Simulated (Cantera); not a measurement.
Input: 1 mol CH3F, 1.1 mol F2, at 1673 K and 1.33 mbar.

These are equilibrium values from Cantera (NASA tables, ideal gas, pure condensed phases), not measurements of a reactor. Candidate condensed phases: C, C6H6, C7H8, C8H18; 95 gas species. Gases not in the tables: C2F6 and larger saturated fluorocarbons. The numbers say what is thermodynamically allowed, not how fast it happens.

Base state: HF 0.982, CF4 0.0153, CF2 0.00146, F 0.00137, CF3 4.66e-5 (mole fractions); condensed: C(graphite).

Problem. What changes in the equilibrium state with this change: CH3F replaced by CHF3?

Solution. 
```
species            before    after
----------------  -------  -------
HF                  0.982    0.455
CF4                0.0153    0.454
F                 0.00137   0.0909
CF2               0.00146  9.89e-6
CF3               4.66e-5  2.09e-5
C(graphite), mol    0.949        0
```
